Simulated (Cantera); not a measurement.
## Reactions in the system Ba-F-N-O

Cantera with NASA thermochemical tables; ideal gases at 1 bar, condensed phases pure. Values are per mole of reaction as written; species without (g) are pure solids or liquids, kept so even where they would boil at 1 bar.

BaO + 2 NF₃(g) → 3 F₂(g) + Ba + N₂O(g)

```
T (K)  ΔH° (kJ)  ΔS° (J/K)  ΔG° (kJ)  log10 K
-----  --------  ---------  --------  -------
748       890.0      292.0     671.6   -46.90
773       889.7      291.6     664.3   -44.89
798       889.4      291.2     657.1   -43.01
823       889.1      290.9     649.8   -41.24
848       888.8      290.5     642.5   -39.58
873       888.5      290.1     635.2   -38.01
898       888.2      289.8     628.0   -36.53
923       887.9      289.5     620.8   -35.13
948       887.6      289.2     613.5   -33.80
973       887.4      288.9     606.3   -32.55
998       887.1      288.6     599.1   -31.36
```
